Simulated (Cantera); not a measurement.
Stirred combustor or abatement burner

A perfectly stirred reactor is fed with C₂H₄ : O₂ : N₂ = 1 : 5.36 : 20.1 (molar parts), equivalence ratio 0.56, at 2.20 bar; it is adiabatic with a 600 K inlet, and is followed from long to short residence time, starting on the burning branch (τ in s: 0.2, 0.067, 0.023, 0.0078, 0.0026, 0.00089, 0.0003, 0.0001, 3.5e-05).

Model: GRI-Mech 3.0 (53 species, 325 reactions), integrated in Cantera. GRI-Mech 3.0 was tuned for natural gas; its chemistry of ethylene as a main component is partial and can be far from experiment.

```
τ (s)    T (K)    x C₂H₄    x O₂      x H₂    x HCN      x NO   x C₂H₂       x O
-------  -----  --------  ------  --------  -------  --------  -------  --------
0.20      1964   1.22e-6  0.0888   5.17e-5  9.18e-9  0.000268  7.62e-7  0.000138
0.067     1962   2.92e-6  0.0889   7.55e-5  1.10e-8  0.000140  1.56e-6  0.000198
0.023     1956   6.12e-6  0.0890  0.000129  1.33e-8   8.93e-5  2.56e-6  0.000336
0.0078    1945   1.19e-5  0.0891  0.000242  1.60e-8   6.22e-5  3.71e-6  0.000627
0.0026    1923   2.27e-5  0.0895  0.000460  1.92e-8   4.23e-5  5.13e-6   0.00119
0.00089   1887   4.32e-5  0.0903  0.000826  2.62e-8   2.79e-5  7.11e-6   0.00212
0.00030   1828   8.93e-5  0.0922   0.00139  4.66e-8   1.86e-5  1.07e-5   0.00346
0.00010   1733  0.000225  0.0966   0.00215  9.89e-8   1.10e-5  1.98e-5   0.00459
3.5e-5    1568   0.00106   0.110   0.00362  2.03e-7   2.55e-6  7.30e-5   0.00293
```
x: mole fraction; the columns are a selection and need not sum to one.
